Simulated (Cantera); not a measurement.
Predominance diagram of Ca at 527 °C against the partial pressures of O2 and Cl2 (log10, bar). Standard-state values (1 bar) from the NASA 1993 polynomials, evaluated with Cantera. Candidates: Ca(s), CaCl2(s), CaO(s). Only these pure phases compete in this equilibrium. Not in the tables: oxide halides.

**Question.** Which phase is stable at these pairs, and which metal-bearing vapour leads over it? (-12.4, -36); (-34.2, -24); (-15.6, -12); (-43.6, -32); (-12.4, -20); (-52.9, -8); (-31.1, -8)

**Answer.** 
```tsv
log p(O2)	log p(Cl2)	phase	chief vapour	log p (bar)
-12.4	-36	CaO(s)	CaCl2	-33.7
-34.2	-24	CaCl2(s)	CaCl2	-11.8
-15.6	-12	CaCl2(s)	CaCl2	-11.8
-43.6	-32	CaO(s)	CaCl2	-14.1
-12.4	-20	CaO(s)	CaCl2	-17.7
-52.9	-8	CaCl2(s)	CaCl2	-11.8
-31.1	-8	CaCl2(s)	CaCl2	-11.8
```
